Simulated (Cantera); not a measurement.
An adiabatic, constant-volume homogeneous reactor starts with 5.31 % C2H4, 19.9 % O2, 74.8 % N2, equivalence ratio 0.80, at 1775 K and 0.987 atm.

Detailed kinetics in Cantera: GRI-Mech 3.0 (53 species, 325 reactions). GRI-Mech 3.0 was tuned for natural gas; its chemistry of ethylene as a main component is partial and can be far from experiment.

Question: Predict: time of steepest temperature rise; temperature at 4.00 s; equilibrium temperature; x(O2) at 4.00 s; x(HCN) at 4.00 s; x(H2O) at 4.00 s; x(NO) at 4.00 s; x(OH) at 4.00 s; x(NO2) at 4.00 s.

Answer: 
* **time of steepest temperature rise**: 13.8 µs
* **temperature at 4.00 s**: 2974 K
* **equilibrium temperature**: 2974 K
* **x(O2) at 4.00 s**: 0.0464 (gas-phase equilibrium 0.0464)
* **x(HCN) at 4.00 s**: 2.31e-9 (gas-phase equilibrium 2.31e-9)
* **x(H2O) at 4.00 s**: 0.0717 (gas-phase equilibrium 0.0717)
* **x(NO) at 4.00 s**: 0.0205 (gas-phase equilibrium 0.0205)
* **x(OH) at 4.00 s**: 0.0253 (gas-phase equilibrium 0.0253)
* **x(NO2) at 4.00 s**: 7.55e-6 (gas-phase equilibrium 7.55e-6)
